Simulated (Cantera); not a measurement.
Titanium nitride, carbide and oxide coatings: Ti(NMe2)4 + H2O

Input: 1 mol Ti(NMe2)4, 8.5 mol H2O, equilibrated at 2.25 Torr.

Equilibrium computed with Cantera from the NASA thermochemical tables; the gas is ideal and each condensed phase is pure. Candidate condensed phases: C, C6H6, C7H8, C8H18, H2O, Ti, TiC, TiN, TiO, TiO2, Ti2O3, Ti3O5, Ti4O7; 139 gas species. The feed counts by its element totals alone. Mutual solubility and eutectic melting of coexisting phases are not modelled. TiN: taken at fixed stoichiometry. Rates play no part.

```
T (K)   x H2   x CO    x N2       x H     x H2O  n TiN(s)  n Ti3O5(s)  n Ti2O3(s)
-----  -----  -----  ------  --------  --------  --------  ----------  ----------
1225   0.680  0.265  0.0547   4.69e-6   5.04e-5     0.701      0.0997           0
1275   0.680  0.265  0.0547   1.11e-5   5.76e-5     0.701      0.0996           0
1325   0.679  0.265  0.0552   2.46e-5   6.51e-5     0.668           0       0.166
1375   0.679  0.265  0.0552   5.16e-5   7.07e-5     0.668           0       0.166
1425   0.679  0.265  0.0552  0.000103   7.61e-5     0.668           0       0.166
1475   0.679  0.265  0.0552  0.000195   8.14e-5     0.669           0       0.166
1525   0.679  0.265  0.0552  0.000356   8.66e-5     0.669           0       0.166
1575   0.679  0.265  0.0552  0.000625   9.16e-5     0.669           0       0.166
1625   0.679  0.265  0.0552   0.00106   9.65e-5     0.669           0       0.166
1675   0.678  0.265  0.0552   0.00175  0.000101     0.669           0       0.166
1725   0.677  0.265  0.0551   0.00279  0.000106     0.669           0       0.165
```
x: gas mole fraction; n: condensed amount in mol.

From 1225 K to 1275 K the condensed part is TiN(s) + Ti3O5(s). From 1325 K to 1725 K the condensed part is TiN(s) + Ti2O3(s).
